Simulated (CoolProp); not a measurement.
A single-stage vapour-compression cycle with the fluid: evaporating at 305.15 K (dew point), condensing at 374.15 K (bubble point), superheat 10 K, subcooling 0 K, compressor efficiency 0.75, no pressure losses. The same conditions are run with several fluids, on thermodynamics alone (safety and materials aside).

Model: reference Helmholtz-energy equation of state of each fluid (cis-2-butene: Lemmon 2005; R141b: Lemmon 2006; R113: Marx 1992; isopentane: Lemmon 2006; dimethyl carbonate: Zhou 2011; R236EA: Rui 2013), in CoolProp.

**Question.** Rank cis-2-butene, R141b, R113, isopentane, dimethyl carbonate, R236EA by cooling COP, highest first.

**Answer.** dimethyl carbonate (2.67), R141b (2.50), R113 (2.35), cis-2-butene (2.28), isopentane (2.15), R236EA (1.80)

```json
[
 {"fluid": "cis-2-butene", "pressure ratio": "5.43", "discharge temperature (K)": "392.6", "refrigerating effect (kJ/kg)": "229", "volumetric capacity (kJ/m³)": "1400"},
 {"fluid": "R141b", "pressure ratio": "6.85", "discharge temperature (K)": "394.9", "refrigerating effect (kJ/kg)": "146", "volumetric capacity (kJ/m³)": "683"},
 {"fluid": "R113", "pressure ratio": "7.63", "discharge temperature (K)": "377.3", "refrigerating effect (kJ/kg)": "89.4", "volumetric capacity (kJ/m³)": "384"},
 {"fluid": "isopentane", "pressure ratio": "6.32", "discharge temperature (K)": "374.1", "refrigerating effect (kJ/kg)": "184", "volumetric capacity (kJ/m³)": "617"},
 {"fluid": "dimethyl carbonate", "pressure ratio": "13.8", "discharge temperature (K)": "400.3", "refrigerating effect (kJ/kg)": "295", "volumetric capacity (kJ/m³)": "105"},
 {"fluid": "R236EA", "pressure ratio": "6.16", "discharge temperature (K)": "375.9", "refrigerating effect (kJ/kg)": "66.6", "volumetric capacity (kJ/m³)": "1090"}
]
```

The compression ends wet for: isopentane.
